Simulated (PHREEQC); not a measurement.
H2SO4 is added in steps, without added water, to 1 kg of water holding 0.011 mol CdCl2, 0.28 mol H3BO3 and 0.015 mol FeSO4, at 25 °C. The system is closed to oxygen. No CO2 enters from the air. No solid was allowed to form.

Base run: PHREEQC, ion-association model, wateq4f.dat. Each further column changes one thing. The table gives pH.

```
H2SO4 added (mol)  base  temperature from 25 to 5 °C  CdCl2 replaced by HCl at the same molality  temperature from 25 to 30 °C  solids may form
-----------------  ----  ---------------------------  ------------------------------------------  ----------------------------  ---------------
0                  4.95                         5.02                                        2.18                          4.93             4.95
0.003              2.46                         2.42                                        2.00                          2.47             2.46
0.006              2.16                         2.13                                        1.88                          2.18             2.16
0.01               1.95                         1.92                                        1.76                          1.96             1.95
0.013              1.85                         1.81                                        1.69                          1.86             1.85
0.016              1.76                         1.73                                        1.63                          1.77             1.76
0.019              1.69                         1.66                                        1.58                          1.70             1.69
0.022              1.63                         1.60                                        1.53                          1.64             1.63
0.026              1.57                         1.53                                        1.48                          1.58             1.57
0.029              1.52                         1.49                                        1.45                          1.53             1.52
0.032              1.48                         1.45                                        1.41                          1.49             1.48
```

 At this temperature some constants are extrapolated from 25 °C, and those without enthalpy data are left unchanged. Solids allowed in the column 'solids may form': Cd(OH)2, CdOHCl, Melanterite.
